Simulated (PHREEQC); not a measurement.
Part of a PHREEQC output (ion-association model, wateq4f.dat) (species under 1e-09 mol/kgw left out):

```
Initial solution 1.

-----------------------------Solution composition------------------------------

	Elements           Molality       Moles

	Cl                8.700e-02   8.700e-02
	Li                8.700e-02   8.700e-02
	N(-3)             1.500e-04   1.500e-04
	Na                1.400e-02   1.400e-02
	S(6)              1.400e-02   1.400e-02

----------------------------Description of solution----------------------------

                                       pH  =   2.070      Charge balance
                                       pe  =   4.000
                        Activity of water  =   0.996
                 Ionic strength (mol/kgw)  =   1.192e-01
                       Mass of water (kg)  =   1.000e+00
                 Total alkalinity (eq/kg)  =  -1.385e-02
                       Temperature (°C)  =  25.00
                  Electrical balance (eq)  =   6.939e-18
 Percent error, 100*(Cat-|An|)/(Cat+|An|)  =   0.00
                               Iterations  =  10
                                  Total H  = 1.110269e+02
                                  Total O  = 5.556222e+01

----------------------------Distribution of species----------------------------

                                               Log       Log       Log    mole V
   Species          Molality    Activity  Molality  Activity     Gamma  cm³/mol

   H+              1.039e-02   8.503e-03    -1.983    -2.070    -0.087      0.00
   H2O             5.551e+01   9.964e-01     1.744    -0.002     0.000     18.07
Cl            8.700e-02
   Cl-             8.700e-02   6.535e-02    -1.060    -1.185    -0.124     (0)
Li            8.700e-02
   Li+             8.578e-02   6.739e-02    -1.067    -1.171    -0.105     (0)
   LiSO4-          1.218e-03   9.405e-04    -2.914    -3.027    -0.112     (0)
N(-3)         1.500e-04
   NH4+            1.441e-04   1.112e-04    -3.841    -3.954    -0.113     (0)
   NH4SO4-         5.930e-06   4.578e-06    -5.227    -5.339    -0.112     (0)
Na            1.400e-02
   Na+             1.378e-02   1.064e-02    -1.861    -1.973    -0.112     (0)
   NaSO4-          2.193e-04   1.705e-04    -3.659    -3.768    -0.109     (0)
S(6)          1.400e-02
   SO4-2           9.099e-03   3.197e-03    -2.041    -2.495    -0.454     (0)
   HSO4-           3.457e-03   2.643e-03    -2.461    -2.578    -0.117     (0)
   LiSO4-          1.218e-03   9.405e-04    -2.914    -3.027    -0.112     (0)
   NaSO4-          2.193e-04   1.705e-04    -3.659    -3.768    -0.109     (0)
   NH4SO4-         5.930e-06   4.578e-06    -5.227    -5.339    -0.112     (0)

------------------------------Saturation indices-------------------------------

  Phase               SI** log IAP   log K(298 K,   1 atm)

  H2(g)           -12.14    -15.29   -3.15  H2
  H2O(g)           -1.51     -0.00    1.51  H2O
  Halite           -4.74     -3.16    1.58  NaCl
  Mirabilite       -5.34     -6.46   -1.11  Na2SO4:10H2O
  NH3(g)          -12.90    -11.13    1.77  NH3
  O2(g)           -58.91    -61.80   -2.89  O2
  Thenardite       -6.26     -6.44   -0.18  Na2SO4

**For a gas, SI = log10(fugacity). Fugacity = pressure * phi / 1 atm.
  For ideal gases, phi = 1.
```

**Question.** What share of the S does its main species hold, and what mean charge does dissolved S carry?

**Answer.** SO4-2 holds 65 % of the S; over all its species the charge per S is -1.65.

No solid was allowed to form. Rows of some solids may be left out of the saturation table. The pe isn't typed and stays at its default of 4, so the indices of metals, sulfur and redox gases mean little.
